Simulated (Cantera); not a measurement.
Cantera run:

```python
import numpy as np
import cantera as ct

gas_names = """
    O2 CO
""".split()
cond_names = """
    Ti(b) TiC(s) TiO(b) TiO2(ru) Ti2O3(b) Ti3O5(b) Ti4O7(s)
""".split()


# ... load() reads the species with a 1 bar reference pressure and builds the phases ...
species = {s.name: s for s in load("nasa_gas.yaml", gas_names) + load("nasa_condensed.yaml", cond_names)}
T = 1300
g = {n: (s.thermo.h(T) - T * s.thermo.s(T)) / (ct.gas_constant * T * np.log(10)) for n, s in species.items()}
valid = cond_names  # the entries whose range holds T


def stable(la, lb):
    # potentials (over RT ln 10) of the two non-metals from log10 p(O2) and log10 p(CO) in bar
    mu = {}
    mu["O"] = (g["O2"] + la) / 2
    mu["C"] = (g["CO"] + lb - 1 * mu["O"]) / 1
    cost = {}
    for n in valid:
        c = species[n].composition
        cost[n] = (g[n] - sum(c.get(e, 0) * m for e, m in mu.items())) / c["Ti"]
    return min(cost, key=cost.get)


results = []
for lb in [1, -1, -3, -5, -7, -9, -11, -13, -15, -17, -19]:
    row = [stable(la, lb) for la in [-30, -28.1, -26.2, -24.4, -22.5, -20.6, -18.8, -16.9, -15, -13.1, -11.2, -9.4, -7.5, -5.6, -3.8, -1.9, 0]]
    results.append(row)
    print(f"{lb:6.1f}  " + " ".join(f"{valid.index(n):x}" for n in row))
print("key: " + ", ".join(f"{i:x} {n}" for i, n in enumerate(valid)))
```

Output:

```
   1.0  1 1 1 1 1 1 3 3 3 3 3 3 3 3 3 3 3
  -1.0  1 1 1 1 1 5 3 3 3 3 3 3 3 3 3 3 3
  -3.0  1 1 1 1 4 5 3 3 3 3 3 3 3 3 3 3 3
  -5.0  1 1 1 4 4 5 3 3 3 3 3 3 3 3 3 3 3
  -7.0  1 1 1 4 4 5 3 3 3 3 3 3 3 3 3 3 3
  -9.0  1 2 4 4 4 5 3 3 3 3 3 3 3 3 3 3 3
 -11.0  2 2 4 4 4 5 3 3 3 3 3 3 3 3 3 3 3
 -13.0  2 2 4 4 4 5 3 3 3 3 3 3 3 3 3 3 3
 -15.0  2 2 4 4 4 5 3 3 3 3 3 3 3 3 3 3 3
 -17.0  2 2 4 4 4 5 3 3 3 3 3 3 3 3 3 3 3
 -19.0  2 2 4 4 4 5 3 3 3 3 3 3 3 3 3 3 3
key: 0 Ti(b), 1 TiC(s), 2 TiO(b), 3 TiO2(ru), 4 Ti2O3(b), 5 Ti3O5(b), 6 Ti4O7(s)
```

Cantera with NASA thermochemical tables; ideal gases at 1 bar, condensed phases pure. TiC, TiO: taken at fixed stoichiometry. Not in the tables: Magnéli phases beyond Ti4O7, TiC-TiO solid solutions. Part of the grid cannot be reached: there another gas would pass 10 bar, or a non-metal would condense.
